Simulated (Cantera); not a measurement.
An isothermal, constant-pressure homogeneous reactor starts with C2H6 : O2 : N2 = 0.0042 : 0.014 : 1 (molar parts), at 1075 K and 1.78 atm. Integrator tolerance rtol = 1e-08.

Cantera simulation using GRI-Mech 3.0 (53 species, 325 reactions); the numbers are that mechanism's predictions, not measurements.

Q: What does this change do: C2H6 0.0042 to 0.014 parts?

A: 
| quantity | before | after |
|---|---|---|
| x(C2H6) at 3.00 s | <1e-12 (gas-phase equilibrium <1e-12) | 8.18e-5 (gas-phase equilibrium 3.76e-10) |
| x(O2) at 3.00 s | 2.65e-9 (gas-phase equilibrium <1e-12) | 5.56e-7 (gas-phase equilibrium <1e-12) |
| x(N2O) at 3.00 s | 2.22e-9 (gas-phase equilibrium <1e-12) | 4.65e-9 (gas-phase equilibrium <1e-12) |
| x(CH4) at 3.00 s | 2.15e-10 (gas-phase equilibrium <1e-12) | 0.00238 (gas-phase equilibrium 0.000211) |
| x(H) at 3.00 s | 1.78e-7 (gas-phase equilibrium 3.20e-10) | 1.46e-8 (gas-phase equilibrium 2.17e-9) |
| x(HCN) at 3.00 s | 4.20e-10 (gas-phase equilibrium 6.36e-12) | 1.98e-10 (gas-phase equilibrium 8.52e-6) |

Q: What does this change do: C2H6 0.0042 to 0.015 parts?

A: 
| quantity | before | after |
|---|---|---|
| x(C2H6) at 3.00 s | <1e-12 (gas-phase equilibrium <1e-12) | 0.000101 (gas-phase equilibrium 2.81e-8) |
| x(O2) at 3.00 s | 2.65e-9 (gas-phase equilibrium <1e-12) | 3.23e-7 (gas-phase equilibrium <1e-12) |
| x(N2O) at 3.00 s | 2.22e-9 (gas-phase equilibrium <1e-12) | 4.63e-9 (gas-phase equilibrium <1e-12) |
| x(CH4) at 3.00 s | 2.15e-10 (gas-phase equilibrium <1e-12) | 0.00250 (gas-phase equilibrium 0.00182) |
| x(H) at 3.00 s | 1.78e-7 (gas-phase equilibrium 3.20e-10) | 1.53e-8 (gas-phase equilibrium 2.16e-9) |
| x(HCN) at 3.00 s | 4.20e-10 (gas-phase equilibrium 6.36e-12) | 1.77e-10 (gas-phase equilibrium 7.44e-5) |
